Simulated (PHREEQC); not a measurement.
PHREEQC input (ion-association model, wateq4f.dat):

```
SOLUTION 1
  temp 25
  units mmol/kgw
  pH 7 charge
  F 14
  Cs 12
END
```

Output (species under 1e-12 mol/kgw left out):

```
Initial solution 1.

-----------------------------Solution composition------------------------------

	Elements           Molality       Moles

	Cs                1.200e-02   1.200e-02
	F                 1.400e-02   1.400e-02

----------------------------Description of solution----------------------------

                                       pH  =   3.955      Charge balance
                                       pe  =   4.000
                        Activity of water  =   1.000
                 Ionic strength (mol/kgw)  =   1.212e-02
                       Mass of water (kg)  =   1.000e+00
                 Total alkalinity (eq/kg)  =  -2.000e-03
                       Temperature (°C)  =  25.00
                  Electrical balance (eq)  =   1.235e-12
 Percent error, 100*(Cat-|An|)/(Cat+|An|)  =   0.00
                               Iterations  =   8
                                  Total H  = 1.110144e+02
                                  Total O  = 5.550622e+01

----------------------------Distribution of species----------------------------

                                               Log       Log       Log    mole V
   Species          Molality    Activity  Molality  Activity     Gamma  cm³/mol

   H+              1.222e-04   1.108e-04    -3.913    -3.955    -0.042      0.00
   OH-             1.013e-10   9.030e-11    -9.994   -10.044    -0.050     (0)
   H2O             5.551e+01   9.996e-01     1.744    -0.000     0.000     18.07
Cs            1.200e-02
   Cs+             1.200e-02   1.073e-02    -1.921    -1.970    -0.049     (0)
F             1.400e-02
   F-              1.204e-02   1.073e-02    -1.919    -1.969    -0.050     (0)
   HF              1.779e-03   1.784e-03    -2.750    -2.749     0.001     (0)
   HF2-            8.241e-05   7.347e-05    -4.084    -4.134    -0.050     (0)
   H2F2            8.270e-06   8.293e-06    -5.083    -5.081     0.001     (0)

------------------------------Saturation indices-------------------------------

  Phase               SI** log IAP   log K(298 K,   1 atm)

  H2(g)           -15.91    -19.06   -3.15  H2
  H2O(g)           -1.51     -0.00    1.51  H2O
  O2(g)           -51.37    -54.26   -2.89  O2

**For a gas, SI = log10(fugacity). Fugacity = pressure * phi / 1 atm.
  For ideal gases, phi = 1.
```

No solid was allowed to form. Rows of some solids may be left out of the saturation table. The pe isn't typed and stays at its default of 4, so the indices of metals, sulfur and redox gases mean little.
